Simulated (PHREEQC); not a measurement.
Part of a PHREEQC output (ion-association model, phreeqc.dat) (species under 1e-09 mol/kgw left out):

```
Initial solution 1.

-----------------------------Solution composition------------------------------

	Elements           Molality       Moles

	Cl                1.000e-01   1.000e-01
	Cu(2)             2.400e-02   2.400e-02
	Na                4.600e-04   4.600e-04
	S(6)              2.300e-04   2.300e-04

----------------------------Description of solution----------------------------

                                       pH  =   1.372      Charge balance
                                       pe  =   4.000
    Specific Conductance (µS/cm,  25°C)  = 22702
                        Density (g/cm³)  =   1.00094
                               Volume (L)  =   1.00421
                        Activity of water  =   0.997
                 Ionic strength (mol/kgw)  =   1.198e-01
                       Mass of water (kg)  =   1.000e+00
                 Total alkalinity (eq/kg)  =  -5.200e-02
                       Temperature (°C)  =  25.00
                  Electrical balance (eq)  =   1.054e-16
 Percent error, 100*(Cat-|An|)/(Cat+|An|)  =   0.00
                               Iterations  =   8
                                  Total H  = 1.110644e+02
                                  Total O  = 5.550714e+01

----------------------------Distribution of species----------------------------

                                               Log       Log       Log    mole V
   Species          Molality    Activity  Molality  Activity     Gamma  cm³/mol

   H+              5.188e-02   4.243e-02    -1.285    -1.372    -0.087      0.00
   H2O             5.551e+01   9.970e-01     1.744    -0.001     0.000     18.07
Cl            1.000e-01
   Cl-             9.771e-02   7.362e-02    -1.010    -1.133    -0.123     18.37
   CuCl+           2.166e-03   1.638e-03    -2.664    -2.786    -0.121      0.99
   CuCl2           6.301e-05   6.478e-05    -4.201    -4.189     0.012     31.02
   CuCl3-          2.238e-08   1.692e-08    -7.650    -7.772    -0.121     (0)
Cu(2)         2.400e-02
   Cu+2            2.173e-02   8.268e-03    -1.663    -2.083    -0.420    -25.90
   CuCl+           2.166e-03   1.638e-03    -2.664    -2.786    -0.121      0.99
   CuCl2           6.301e-05   6.478e-05    -4.201    -4.189     0.012     31.02
   CuSO4           3.837e-05   3.944e-05    -4.416    -4.404     0.012     13.09
   CuCl3-          2.238e-08   1.692e-08    -7.650    -7.772    -0.121     (0)
   CuOH+           2.569e-09   1.943e-09    -8.590    -8.712    -0.121     (0)
Na            4.600e-04
   Na+             4.599e-04   3.564e-04    -3.337    -3.448    -0.111     -1.05
   NaSO4-          5.369e-08   4.173e-08    -7.270    -7.380    -0.109     16.59
S(6)          2.300e-04
   HSO4-           1.250e-04   9.639e-05    -3.903    -4.016    -0.113     40.56
   SO4-2           6.660e-05   2.336e-05    -4.177    -4.631    -0.455     15.70
   CuSO4           3.837e-05   3.944e-05    -4.416    -4.404     0.012     13.09
   NaSO4-          5.369e-08   4.173e-08    -7.270    -7.380    -0.109     16.59

------------------------------Saturation indices-------------------------------

  Phase               SI** log IAP   log K(298 K,   1 atm)

  H2(g)           -10.79    -13.89   -3.10  H2
  H2O(g)           -1.50     -0.00    1.50  H2O
  Halite           -6.15     -4.58    1.57  NaCl
  O2(g)           -61.70    -64.59   -2.89  O2

**For a gas, SI = log10(fugacity). Fugacity = pressure * phi / 1 atm.
  For ideal gases, phi = 1.
```

### Question
What share of the Cl does its main species hold, and what mean charge does dissolved Cl carry?

### Answer
Cl- holds 98 % of the Cl; over all its species the charge per Cl is -0.96.

Precipitation was switched off in this run. Rows of some solids may be left out of the saturation table. The pe isn't typed and stays at its default of 4, so the indices of metals, sulfur and redox gases mean little.
